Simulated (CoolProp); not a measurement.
The fluid at 293.15 K and 1.32 MPa (liquid) is heated at constant pressure to 330 K. The same conditions are run with several fluids, on thermodynamics alone (safety and materials aside).

The numbers come from the reference Helmholtz-energy equation of state of each fluid (the fluoroketone C6F12O (FK-5-1-12): McLinden 2015; dodecamethylcyclohexasiloxane (D6): Colonna 2008; c-C4F8 (RC318): Platzer 1990; R134a: Tillner-Roth 1994; CF3OCH3 (HFE-143m): Akasaka 2012) in CoolProp. The equations of Platzer and Polt are older, rougher fits.

| fluid | heat (kJ/kg) | final phase | final density (kg/m³) |
|---|---|---|---|
| the fluoroketone C6F12O (FK-5-1-12) | [?] | liquid | [?] |
| dodecamethylcyclohexasiloxane (D6) | 58.9 | liquid | [?] |
| c-C4F8 (RC318) | [?] | liquid | [?] |
| R134a | 204 | gas | 62.9 |
| CF3OCH3 (HFE-143m) | [?] | gas | [?] |

Question: What belongs in the gaps?

Answer: 
- the fluoroketone C6F12O (FK-5-1-12), heat (kJ/kg): 40.9
- the fluoroketone C6F12O (FK-5-1-12), final density (kg/m³): 1510
- dodecamethylcyclohexasiloxane (D6), final density (kg/m³): 937
- c-C4F8 (RC318), heat (kJ/kg): 42.2
- c-C4F8 (RC318), final density (kg/m³): 1360
- CF3OCH3 (HFE-143m), heat (kJ/kg): 202
- CF3OCH3 (HFE-143m), final density (kg/m³): 66.0
